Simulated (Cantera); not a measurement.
Cantera with NASA thermochemical tables; ideal gases at 1 bar, condensed phases pure. Values are per mole of reaction as written; species without (g) are pure solids or liquids, kept so even where they would boil at 1 bar. VN, VO: taken at fixed stoichiometry.

5 V2O3 + N2O(g) ⇌ 8 VO2(g) + 2 VN

| T (K) | ΔH° (kJ) | ΔS° (J/K) | ΔG° (kJ) | log10 K |
|---|---|---|---|---|
| 300 | 3716.7 | 1485.0 | 3271.2 | -569.56 |
| 1725 | [?] | [?] | [?] | [?] |
| 1750 | [?] | [?] | [?] | [?] |
| 1775 | 3412.7 | 1149.0 | 1373.1 | -40.41 |
| 1800 | 3405.4 | 1145.0 | 1344.5 | -39.01 |
| 1825 | 3398.1 | 1141.0 | 1315.9 | -37.66 |

Question: Fill in the missing entries.

Answer: 
- 1725, ΔH° (kJ): 3426.8
- 1725, ΔS° (J/K): 1157.1
- 1725, ΔG° (kJ): 1430.8
- 1725, log10 K: -43.32
- 1750, ΔH° (kJ): 3419.8
- 1750, ΔS° (J/K): 1153.1
- 1750, ΔG° (kJ): 1401.9
- 1750, log10 K: -41.84
